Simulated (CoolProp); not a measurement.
R1123 at 298.15 K and 3.69 MPa is throttled through a valve to 1.78 MPa with no heat exchange. Each further row changes one setting.

Values from CoolProp's reference Helmholtz-energy equation of state, Akasaka 2020.

```tsv
case	temperature change (K)	final phase	final density (kg/m³)
as stated	-7.0	[?]	577
outlet pressure 0.534 MPa	[?]	[?]	[?]
outlet pressure 2.31 MPa	-0.6	[?]	[?]
```

Question: Fill in the missing entries.

Answer: 
- as stated, final phase: two-phase, vapour fraction 0.069
- outlet pressure 0.534 MPa, temperature change (K): -47.1
- outlet pressure 0.534 MPa, final phase: two-phase, vapour fraction 0.359
- outlet pressure 0.534 MPa, final density (kg/m³): 63.8
- outlet pressure 2.31 MPa, final phase: liquid
- outlet pressure 2.31 MPa, final density (kg/m³): 1000
